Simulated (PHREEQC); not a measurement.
Make-up at 20 °C: 1.2 mmol/kgw HF, 4.2 mmol/kgw NH4F, 0.0006 mmol/kgw H4SiO4 and 1.3 mmol/kgw H2SO4. Closed to the air; pH follows from the charge balance.

All values are PHREEQC results (ion-association model, wateq4f.dat), not measurements.

Give the saturation index SI = log(IAP/K) of Chalcedony (SiO2), SiO2(a) (SiO2), Quartz (SiO2), before anything precipitates. Which could form?

Chalcedony -5.08; SiO2(a) -5.94; Quartz -4.64. All of them are undersaturated. (pH 3.07.)

SiF6-2 is the database's only silicon fluoride.

A positive SI says that a solid can form, not how fast.
